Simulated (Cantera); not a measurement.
Mixture: 5.56 % C2H4, 13.9 % O2, 80.6 % N2, at 760 Torr, adiabatic and at constant pressure. Ignition delay is the time to a rise of 400 K.

Cantera simulation using GRI-Mech 3.0 (53 species, 325 reactions); the numbers are that mechanism's predictions, not measurements. GRI-Mech 3.0 was tuned for natural gas; its chemistry of ethylene as a main component is partial and can be far from experiment.

Predict: delay at 1250 K; delay at 1450 K; delay at 1650 K; delay at 1850 K; apparent activation energy between 1750 and 1950 K.


```json
{
 "delay at 1250 K": "0.218 ms",
 "delay at 1450 K": "49.6 µs",
 "delay at 1650 K": "23.3 µs",
 "delay at 1850 K": "13.5 µs",
 "apparent activation energy between 1750 and 1950 K": "69 kJ/mol"
}
```
